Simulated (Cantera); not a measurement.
Source: NASA polynomial tables (part measured, part estimated), evaluated in Cantera. Values are per mole of reaction as written; species without (g) are pure solids or liquids, kept so even where they would boil at 1 bar.

Si2C(g) = SiC + Si(g), with ΔH° = -158.8 kJ and ΔS° = -57.7 J/K at 300 K.

Problem. How far is the shortcut ΔG° ≈ ΔH°(300 K) − T·ΔS°(300 K) from the full temperature-dependent value at 1098, 1298, 1498, 1698, 1898, 2098, 2298, 2498, 2698 K?

Solution. 
| T (K) | shortcut (kJ) | full (kJ) | difference (kJ) | difference in log10 K |
|---|---|---|---|---|
| 1098 | -95.4 | -99.4 | 4.0 | -0.19 |
| 1298 | -83.9 | -90.0 | 6.1 | -0.25 |
| 1498 | -72.4 | -81.0 | 8.6 | -0.30 |
| 1698 | -60.8 | -72.3 | 11.5 | -0.35 |
| 1898 | -49.3 | -64.0 | 14.7 | -0.40 |
| 2098 | -37.8 | -55.9 | 18.1 | -0.45 |
| 2298 | -26.2 | -48.1 | 21.9 | -0.50 |
| 2498 | -14.7 | -40.5 | 25.8 | -0.54 |
| 2698 | -3.1 | -33.1 | 30.0 | -0.58 |
The shortcut ignores the heat-capacity change of the reaction.
